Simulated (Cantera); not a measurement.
Standard-state values (1 bar) from the NASA 1993 polynomials, evaluated with Cantera. Values are per mole of reaction as written; species without (g) are pure solids or liquids, kept so even where they would boil at 1 bar.

Between 2225 and 2975 K, where is each reaction favourable under standard conditions?
- 4 Ti3O5 + C2H4(g) → 6 Ti2O3 + H2O2(g) + C2H2(g)
- 2 Ti2O3 + C2H5OH(g) + H2(g) → Ti4O7 + 2 CH4(g)


- 4 Ti3O5 + C2H4(g) → 6 Ti2O3 + H2O2(g) + C2H2(g): ΔG° is 454 kJ at 2225 K and 387 kJ at 2975 K; it stays positive (K < 1). ΔH° is 612 kJ and ΔS° 76 J/K at 2975 K.
- 2 Ti2O3 + C2H5OH(g) + H2(g) → Ti4O7 + 2 CH4(g): ΔG° is -240 kJ at 2225 K and -231 kJ at 2975 K; it stays negative (K > 1). ΔH° is -245 kJ and ΔS° -5 J/K at 2975 K.
